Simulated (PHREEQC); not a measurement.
Predominance of Ca at 25 °C: total Ca 3e-05 mol/kgw, Cl 0.027, in an inert sodium salt; pH is set by adding NaOH or an inert acid, and the ionic strength runs from 0.18 to 0.80 mol/kgw over the map. No CO2 enters from the air. The second axis is log10 of total P in mol/kgw; Ca is present as Ca, under 0.21 atm of O2. The run lets Portlandite, Hydroxyapatite precipitate or redissolve, and no other solid.  Each point names the form that holds most of the Ca.

Equilibrium calculation in PHREEQC: ion-association model, wateq4f.dat.

Q: At log total P = -1.2, how does the predominant form change with pH (grid from 4 to 13, step 0.75)?

A: Ca+2 at pH 4 to 6.25; CaHPO4 (aq) at pH 7 to 7.75; Hydroxyapatite (solid) at pH 8.5 to 13.

Q: At log total P = -3.7, how does the predominant form change with pH (grid from 4 to 13, step 0.75)?

A: Ca+2 at pH 4 to 8.5; Hydroxyapatite (solid) at pH 9.25 to 13.

Phases and species missing from the database can't appear, and slow reactions may keep a real system off this map. H3PO4, which wateq4f.dat lacks, is added to it with the constant of phreeqc.dat.
